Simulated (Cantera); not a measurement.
Cantera with NASA thermochemical tables; ideal gases at 1 bar, condensed phases pure. Values are per mole of reaction as written; species without (g) are pure solids or liquids, kept so even where they would boil at 1 bar. VO: taken at fixed stoichiometry.

6 VO + 3 H₂O₂(g) + N₂(g) → 2 NH₃(g) + 6 VO₂(g), with ΔH° = 1511.8 kJ and ΔS° = 847.0 J/K at 300 K.

Question: How far is the shortcut ΔG° ≈ ΔH°(300 K) − T·ΔS°(300 K) from the full temperature-dependent value at 1875, 1975, 2075, 2175, 2275, 2375, 2475, 2575 K?

Answer: 
| T (K) | shortcut (kJ) | full (kJ) | difference (kJ) | difference in log10 K | condensed phases |
|---|---|---|---|---|---|
| 1875 | -76.3 | 140.2 | -216.5 | 6.03 | VO(s) |
| 1975 | -161.0 | 80.0 | -241.0 | 6.37 | VO(s) |
| 2075 | -245.7 | 22.7 | -268.5 | 6.76 | VO(l) |
| 2175 | -330.4 | -19.7 | -310.7 | 7.46 | VO(l) |
| 2275 | -415.1 | -61.5 | -353.6 | 8.12 | VO(l) |
| 2375 | -499.8 | -102.7 | -397.2 | 8.73 | VO(l) |
| 2475 | -584.5 | -143.2 | -441.3 | 9.31 | VO(l) |
| 2575 | -669.2 | -183.2 | -486.0 | 9.86 | VO(l) |
The shortcut ignores heat capacities and the phase changes listed.
